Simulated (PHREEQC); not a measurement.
Part of a PHREEQC output (ion-association model, wateq4f.dat) (species under 1e-09 mol/kgw left out):

```
Initial solution 1.

-----------------------------Solution composition------------------------------

	Elements           Molality       Moles

	As(5)             4.300e-04   4.300e-04
	Cl                4.300e-03   4.300e-03
	F                 5.640e-01   5.640e-01
	Si                8.000e-02   8.000e-02

----------------------------Description of solution----------------------------

                                       pH  =   0.885      Charge balance
                                       pe  =   4.000
                        Activity of water  =   0.995
                 Ionic strength (mol/kgw)  =   2.449e-01
                       Mass of water (kg)  =   1.000e+00
                 Total alkalinity (eq/kg)  =  -5.687e-01
                       Temperature (°C)  =  25.00
                  Electrical balance (eq)  =   4.718e-16
 Percent error, 100*(Cat-|An|)/(Cat+|An|)  =   0.00
                               Iterations  =  11
                                  Total H  = 1.112620e+02
                                  Total O  = 5.550794e+01

----------------------------Distribution of species----------------------------

                                               Log       Log       Log    mole V
   Species          Molality    Activity  Molality  Activity     Gamma  cm³/mol

   H+              1.649e-01   1.303e-01    -0.783    -0.885    -0.102      0.00
   H2O             5.551e+01   9.945e-01     1.744    -0.002     0.000     18.07
As(5)         4.300e-04
   H3AsO4          4.075e-04   4.312e-04    -3.390    -3.365     0.024     (0)
   H2AsO4-         2.245e-05   1.659e-05    -4.649    -4.780    -0.131     (0)
Cl            4.300e-03
   Cl-             4.300e-03   2.994e-03    -2.367    -2.524    -0.157     (0)
F             5.640e-01
   SiF6-2          8.000e-02   2.219e-02    -1.097    -1.654    -0.557     (0)
   HF              6.204e-02   6.564e-02    -1.207    -1.183     0.024     (0)
   H2F2            1.061e-02   1.123e-02    -1.974    -1.950     0.024     (0)
   F-              4.866e-04   3.360e-04    -3.313    -3.474    -0.161     (0)
   HF2-            1.226e-04   8.463e-05    -3.912    -4.072    -0.161     (0)
Si            8.000e-02
   SiF6-2          8.000e-02   2.219e-02    -1.097    -1.654    -0.557     (0)
   H4SiO4          3.271e-08   3.461e-08    -7.485    -7.461     0.024     (0)

------------------------------Saturation indices-------------------------------

  Phase               SI** log IAP   log K(298 K,   1 atm)

  As2O5(cr)       -14.95     -6.72    8.23  As2O5
  Chalcedony       -3.90     -7.46   -3.55  SiO2
  Cristobalite     -3.87     -7.46   -3.59  SiO2
  H2(g)            -9.77    -12.92   -3.15  H2
  H2O(g)           -1.51     -0.00    1.51  H2O
  O2(g)           -63.65    -66.54   -2.89  O2
  Quartz           -3.48     -7.46   -3.98  SiO2
  Silicagel        -4.44     -7.46   -3.02  SiO2
  SiO2(a)          -4.74     -7.46   -2.71  SiO2

**For a gas, SI = log10(fugacity). Fugacity = pressure * phi / 1 atm.
  For ideal gases, phi = 1.
```

Question: What share of the As does its main species hold, and what mean charge does dissolved As carry?

Answer: H3AsO4 holds 95 % of the As; over all its species the charge per As is -0.05.

No solid was allowed to form. SiF6-2 is the database's only silicon fluoride. Rows of some solids may be left out of the saturation table. The pe isn't typed and stays at its default of 4, so the indices of metals, sulfur and redox gases mean little.
